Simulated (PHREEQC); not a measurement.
Part of a PHREEQC output (ion-association model, wateq4f.dat) (species under 1e-09 mol/kgw left out):

```
Initial solution 1.

-----------------------------Solution composition------------------------------

	Elements           Molality       Moles

	Cl                9.800e-02   9.800e-02
	Cu(2)             5.150e-02   5.150e-02
	Na                2.200e-02   2.200e-02
	S(6)              1.350e-02   1.350e-02

----------------------------Description of solution----------------------------

                                       pH  =   4.461      Charge balance
                                       pe  =   4.000
                        Activity of water  =   0.997
                 Ionic strength (mol/kgw)  =   1.565e-01
                       Mass of water (kg)  =   1.000e+00
                 Total alkalinity (eq/kg)  =  -6.142e-17
                       Temperature (°C)  =  25.00
                  Electrical balance (eq)  =  -1.027e-15
 Percent error, 100*(Cat-|An|)/(Cat+|An|)  =  -0.00
                               Iterations  =  10
                                  Total H  = 1.110125e+02
                                  Total O  = 5.556027e+01

----------------------------Distribution of species----------------------------

                                               Log       Log       Log    mole V
   Species          Molality    Activity  Molality  Activity     Gamma  cm³/mol

   H+              4.290e-05   3.463e-05    -4.368    -4.461    -0.093      0.00
   H2O             5.551e+01   9.970e-01     1.744    -0.001     0.000     18.07
Cl            9.800e-02
   Cl-             9.415e-02   6.878e-02    -1.026    -1.163    -0.136     (0)
   CuCl+           3.658e-03   2.695e-03    -2.437    -2.569    -0.133     (0)
   CuCl2           9.602e-05   9.954e-05    -4.018    -4.002     0.016     (0)
   CuCl3-          3.298e-08   2.429e-08    -7.482    -7.615    -0.133     (0)
Cu(2)         5.150e-02
   Cu+2            4.136e-02   1.456e-02    -1.383    -1.837    -0.454     (0)
   CuSO4           6.335e-03   6.567e-03    -2.198    -2.183     0.016     (0)
   CuCl+           3.658e-03   2.695e-03    -2.437    -2.569    -0.133     (0)
   CuCl2           9.602e-05   9.954e-05    -4.018    -4.002     0.016     (0)
   Cu2(OH)2+2      2.335e-05   7.686e-06    -4.632    -5.114    -0.483     (0)
   CuOH+           5.690e-06   4.191e-06    -5.245    -5.378    -0.133     (0)
   Cu(OH)2         2.432e-07   2.521e-07    -6.614    -6.598     0.016     (0)
   CuCl3-          3.298e-08   2.429e-08    -7.482    -7.615    -0.133     (0)
Na            2.200e-02
   Na+             2.176e-02   1.647e-02    -1.662    -1.783    -0.121     (0)
   NaSO4-          2.396e-04   1.824e-04    -3.620    -3.739    -0.119     (0)
S(6)          1.350e-02
   SO4-2           6.916e-03   2.210e-03    -2.160    -2.656    -0.495     (0)
   CuSO4           6.335e-03   6.567e-03    -2.198    -2.183     0.016     (0)
   NaSO4-          2.396e-04   1.824e-04    -3.620    -3.739    -0.119     (0)
   HSO4-           9.974e-06   7.440e-06    -5.001    -5.128    -0.127     (0)

------------------------------Saturation indices-------------------------------

  Phase               SI** log IAP   log K(298 K,   1 atm)

  Antlerite         1.38      9.67    8.29  Cu3(OH)4SO4
  Atacamite         1.20      8.54    7.34  Cu2(OH)3Cl
  Brochantite       1.41     16.75   15.34  Cu4(OH)6SO4
  Chalcanthite     -1.86     -4.50   -2.64  CuSO4:5H2O
  Cu(OH)2          -1.56      7.08    8.64  Cu(OH)2
  CuOCuSO4         -8.94      2.59   11.53  CuO:CuSO4
  CuSO4            -7.50     -4.49    3.01  CuSO4
  H2(g)           -16.92    -20.07   -3.15  H2
  H2O(g)           -1.51     -0.00    1.51  H2O
  Halite           -4.53     -2.95    1.58  NaCl
  Langite          -0.04     16.75   16.79  Cu4(OH)6SO4:H2O
  Melanothallite   -7.89     -4.16    3.73  CuCl2
  Mirabilite       -5.12     -6.24   -1.11  Na2SO4:10H2O
  O2(g)           -49.35    -52.24   -2.89  O2
  Tenorite         -0.54      7.08    7.62  CuO
  Thenardite       -6.04     -6.22   -0.18  Na2SO4

**For a gas, SI = log10(fugacity). Fugacity = pressure * phi / 1 atm.
  For ideal gases, phi = 1.
```

Question: What share of the Na does its main species hold, and what mean charge does dissolved Na carry?

Answer: Na+ holds 99 % of the Na; over all its species the charge per Na is 0.98.

This is a speciation only: nothing precipitates in the calculation. Saturation is exceeded, for instance for Atacamite, Antlerite; the values hold only as long as no solid forms. Rows of some solids may be left out of the saturation table. The pe isn't typed and stays at its default of 4, so the indices of metals, sulfur and redox gases mean little.
